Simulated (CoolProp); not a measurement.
The fluid at 293.15 K and 0.524 MPa (gas) is heated at constant pressure to 360.5 K. The same conditions are run with several fluids, on thermodynamics alone (safety and materials aside).

Computed with CoolProp (reference Helmholtz-energy equation of state of each fluid (propane: Lemmon 2009; dry air: Lemmon 2000; hydrogen chloride: Thol 2018; C2F6 (R116): Lemmon 2006; CHF3 (R23): Penoncello 2003)). Blends and air are pseudo-pure fits.

| fluid | heat (kJ/kg) | final density (kg/m³) |
|---|---|---|
| propane | [?] | 8.09 |
| dry air | [?] | 5.06 |
| hydrogen chloride | [?] | [?] |
| C2F6 (R116) | 56.2 | [?] |
| CHF3 (R23) | [?] | [?] |

What belongs in the gaps?


- propane, heat (kJ/kg): 127
- dry air, heat (kJ/kg): 68.2
- hydrogen chloride, heat (kJ/kg): 56.6
- hydrogen chloride, final density (kg/m³): 6.49
- C2F6 (R116), final density (kg/m³): 24.8
- CHF3 (R23), heat (kJ/kg): 53.9
- CHF3 (R23), final density (kg/m³): 12.5
